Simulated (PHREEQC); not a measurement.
HF is added in steps, without added water, to 1 kg of water holding 0.0021 mol/kgw CdCl2 and 0.0001 mol/kgw HCl, at 25 °C. Oxygen is held at 0.21 atm. CO2 from the air is kept out. The run lets Cd(OH)2, CdOHCl, CdF2 precipitate or redissolve, and no other solid.

Base run: PHREEQC, ion-association model, wateq4f.dat. Each further column changes one thing. The table gives HF (mol/kgw).

```json
[
 {"HF added (mol)": "0", "base": "0", "HCl from 0.0001 to 0.001 mol/kgw": "0", "CdCl2 from 0.0021 to 0.00231 mol/kgw": "0", "HCl from 0.0001 to 2e-05 mol/kgw": "0", "no solid may form": "0"},
 {"HF added (mol)": "0.00015", "base": "3.24e-5", "HCl from 0.0001 to 0.001 mol/kgw": "8.58e-5", "CdCl2 from 0.0021 to 0.00231 mol/kgw": "3.22e-5", "HCl from 0.0001 to 2e-05 mol/kgw": "2.35e-5", "no solid may form": "3.24e-5"},
 {"HF added (mol)": "0.00045", "base": "0.000151", "HCl from 0.0001 to 0.001 mol/kgw": "[?]", "CdCl2 from 0.0021 to 0.00231 mol/kgw": "0.000150", "HCl from 0.0001 to 2e-05 mol/kgw": "0.000134", "no solid may form": "0.000151"},
 {"HF added (mol)": "0.0006", "base": "0.000225", "HCl from 0.0001 to 0.001 mol/kgw": "0.000364", "CdCl2 from 0.0021 to 0.00231 mol/kgw": "0.000224", "HCl from 0.0001 to 2e-05 mol/kgw": "[?]", "no solid may form": "0.000225"},
 {"HF added (mol)": "0.00075", "base": "0.000305", "HCl from 0.0001 to 0.001 mol/kgw": "0.000462", "CdCl2 from 0.0021 to 0.00231 mol/kgw": "0.000304", "HCl from 0.0001 to 2e-05 mol/kgw": "[?]", "no solid may form": "0.000305"},
 {"HF added (mol)": "0.00105", "base": "0.000479", "HCl from 0.0001 to 0.001 mol/kgw": "0.000663", "CdCl2 from 0.0021 to 0.00231 mol/kgw": "0.000478", "HCl from 0.0001 to 2e-05 mol/kgw": "0.000456", "no solid may form": "0.000479"},
 {"HF added (mol)": "0.0012", "base": "0.000571", "HCl from 0.0001 to 0.001 mol/kgw": "0.000766", "CdCl2 from 0.0021 to 0.00231 mol/kgw": "0.000570", "HCl from 0.0001 to 2e-05 mol/kgw": "0.000547", "no solid may form": "0.000571"},
 {"HF added (mol)": "0.00135", "base": "0.000666", "HCl from 0.0001 to 0.001 mol/kgw": "0.000871", "CdCl2 from 0.0021 to 0.00231 mol/kgw": "0.000664", "HCl from 0.0001 to 2e-05 mol/kgw": "0.000641", "no solid may form": "0.000666"},
 {"HF added (mol)": "0.00165", "base": "0.000862", "HCl from 0.0001 to 0.001 mol/kgw": "0.00108", "CdCl2 from 0.0021 to 0.00231 mol/kgw": "0.000861", "HCl from 0.0001 to 2e-05 mol/kgw": "[?]", "no solid may form": "0.000862"},
 {"HF added (mol)": "0.0018", "base": "0.000963", "HCl from 0.0001 to 0.001 mol/kgw": "0.00119", "CdCl2 from 0.0021 to 0.00231 mol/kgw": "0.000961", "HCl from 0.0001 to 2e-05 mol/kgw": "0.000937", "no solid may form": "0.000963"},
 {"HF added (mol)": "0.00195", "base": "0.00107", "HCl from 0.0001 to 0.001 mol/kgw": "0.00130", "CdCl2 from 0.0021 to 0.00231 mol/kgw": "0.00106", "HCl from 0.0001 to 2e-05 mol/kgw": "0.00104", "no solid may form": "0.00107"},
 {"HF added (mol)": "0.00225", "base": "0.00128", "HCl from 0.0001 to 0.001 mol/kgw": "0.00152", "CdCl2 from 0.0021 to 0.00231 mol/kgw": "0.00127", "HCl from 0.0001 to 2e-05 mol/kgw": "0.00125", "no solid may form": "0.00128"},
 {"HF added (mol)": "0.0024", "base": "0.00138", "HCl from 0.0001 to 0.001 mol/kgw": "[?]", "CdCl2 from 0.0021 to 0.00231 mol/kgw": "0.00138", "HCl from 0.0001 to 2e-05 mol/kgw": "0.00135", "no solid may form": "0.00138"}
]
```

Task: What belongs in the gaps?

Result: 
- 0.00045, HCl from 0.0001 to 0.001 mol/kgw: 0.000268
- 0.0006, HCl from 0.0001 to 2e-05 mol/kgw: 0.000206
- 0.00075, HCl from 0.0001 to 2e-05 mol/kgw: 0.000284
- 0.00165, HCl from 0.0001 to 2e-05 mol/kgw: 0.000837
- 0.0024, HCl from 0.0001 to 0.001 mol/kgw: 0.00163
